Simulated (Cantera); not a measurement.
What does this Cantera script print?

```python
import numpy as np
import cantera as ct

gas_names = """
    Hg NO N2
""".split()
cond_names = """
    HgO(s)
""".split()


def load(file, names, dense=False):
    # The tables refer to 1 bar. Condensed volumes are neglected.
    table = {s.name: s for s in ct.Species.list_from_file(file)}
    out = []
    for n in names:
        d = dict(table[n].input_data)
        d["thermo"] = dict(d["thermo"], **{"reference-pressure": 1e5})
        if dense:
            d["equation-of-state"] = {"model": "constant-volume", "density": "1e6 g/cm^3"}
        out.append(ct.Species.from_dict(d))
    return out


species = {s.name: s for s in load("nasa_gas.yaml", gas_names) + load("nasa_condensed.yaml", cond_names)}
# Each term lists the table entries of one substance; the one whose range holds T is used.
reactions = {
    '2 Hg(g) + 2 NO(g) = N2(g) + 2 HgO':
        [(-2, ['Hg']), (-2, ['NO']), (1, ['N2']), (2, ['HgO(s)'])],
}


def pick(names, T):
    return next(species[n] for n in names if species[n].thermo.min_temp <= T <= species[n].thermo.max_temp)


results = []
for label, terms in reactions.items():
    print(label)
    print("     T/K   dH/kJ  dS/(J/K)   dG/kJ   log10 K")
    for T in [425, 500, 575, 650, 725, 800, 875]:
        used = [(nu, pick(names, T)) for nu, names in terms]
        dH = sum(nu * s.thermo.h(T) for nu, s in used) / 1e6
        dS = sum(nu * s.thermo.s(T) for nu, s in used) / 1e3
        dG = dH - T * dS / 1e3
        logK = -dG * 1e6 / (ct.gas_constant * T * np.log(10))
        results.append((label, T, dH, dS, dG, logK, [s.name for _, s in used]))
        print(f"{T:8g} {dH:8.1f} {dS:8.1f} {dG:8.1f} {logK:8.2f}")
```

Result:

```
2 Hg(g) + 2 NO(g) = N2(g) + 2 HgO
     T/K   dH/kJ  dS/(J/K)   dG/kJ   log10 K
     425   -484.2   -431.8   -300.6    36.95
     500   -482.1   -427.2   -268.4    28.04
     575   -479.7   -422.8   -236.6    21.49
     650   -477.0   -418.5   -205.0    16.47
     725   -474.3   -414.5   -173.8    12.52
     800   -471.4   -410.7   -142.8     9.33
     875   -468.4   -407.1   -112.2     6.70
```

Cantera with NASA thermochemical tables; ideal gases at 1 bar, condensed phases pure. Condensed species are held in their standard states even where they would react or evaporate.
